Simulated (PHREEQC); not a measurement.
1.5 g of hydrous ferric oxide (600 m²/g; 0.2 weak and 0.005 strong sites per Fe, Dzombak-Morel constants, diffuse double layer) in 1 kg of water with 0.005 mol/kgw of an inert sodium salt and 2.1 mmol/kgw CuSO4, at 25 °C; the pH is set by adding NaOH or the inert anion's acid. O2 is buffered at 0.21 atm. The system is closed to CO2. No solid was allowed to form.

The series has 13 steps of pH, from 4 to 12.

The numbers come from PHREEQC with the ion-association model, wateq4f.dat.

### Question
Near which pH is half of the S sorbed, and on which side is more sorbed?

### Answer
Near pH 6.2, with more sorbed at lower pH.

### Question
Near which pH is half of the Cu sorbed, and on which side is more sorbed?

### Answer
Near pH 5.0, with more sorbed at higher pH.

### Question
At which pH does the surface charge pass through zero?

### Answer
Near pH 9.9.

Along this series the solution becomes supersaturated in solids that the run did not let form, among them Tenorite, Brochantite, Antlerite. Complexes and solids missing from the database can't appear. The database's constant for dissolved Cu(OH)2 is higher than later reviews accept.
